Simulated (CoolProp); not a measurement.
Vapour-liquid equilibrium of R125 (1) + CF3OCH3 (HFE-143m) (2) at 41.15 °C; x and y are mole fractions of (1).

The numbers come from the multi-fluid Helmholtz-energy mixture model, Lemmon 2005 and Akasaka 2012; pair parameters Bell 2016 in CoolProp.

```
x     bubble pressure (MPa)  y at the bubble point  dew pressure at overall composition x (MPa)  liquid density (mol/L)
----  ---------------------  ---------------------  -------------------------------------------  ----------------------
0.05                 0.9447                  0.086                                       0.9244                   10.30
0.2                   1.094                  0.310                                        1.016                   10.17
0.35                  1.255                  0.491                                        1.127                   10.02
0.5                   1.425                  0.639                                        1.265                   9.839
0.65                  1.604                  0.764                                        1.439                   9.633
0.8                   1.793                  0.872                                        1.663                   9.392
0.95                  1.994                  0.969                                        1.952                   9.103
```

No azeotrope shows between x = 0.05 and 0.95.

Pair parameters are fitted to limited data, so mixtures are less certain than the pure fluids.
